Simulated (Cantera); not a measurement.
Source: NASA polynomial tables (part measured, part estimated), evaluated in Cantera. Values are per mole of reaction as written; species without (g) are pure solids or liquids, kept so even where they would boil at 1 bar.

Task: Between 375 and 975 K, where is each reaction favourable under standard conditions?
- CsOH ⇌ O(g) + H(g) + Cs

Result: 
- CsOH ⇌ O(g) + H(g) + Cs: ΔG° is 785 kJ at 375 K and 636 kJ at 975 K; it stays positive (K < 1). ΔH° is 869 kJ and ΔS° 239 J/K at 975 K.
